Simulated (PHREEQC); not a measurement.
Make-up at 80 °C: 0.001 mol HF, 0.064 mol NH4F, 0.00021 mol (NH4)2SiF6 and 0.081 mol HCl per kg of water. It is in equilibrium with CO2 at log p = -1 (atm). Otherwise closed; pH follows from the charge balance.

Computed with PHREEQC (ion-association model, phreeqc.dat).

Q: Give the saturation index SI = log(IAP/K) of Chalcedony (SiO2), Quartz (SiO2), before anything precipitates. Which could form?

A: Chalcedony -4.04; Quartz -3.75. All of them are undersaturated. (pH 1.82.)

Away from 25 °C the constants follow the database's enthalpies or fits; those with neither stay at their 25 °C values. SiF6-2 is the database's only silicon fluoride.
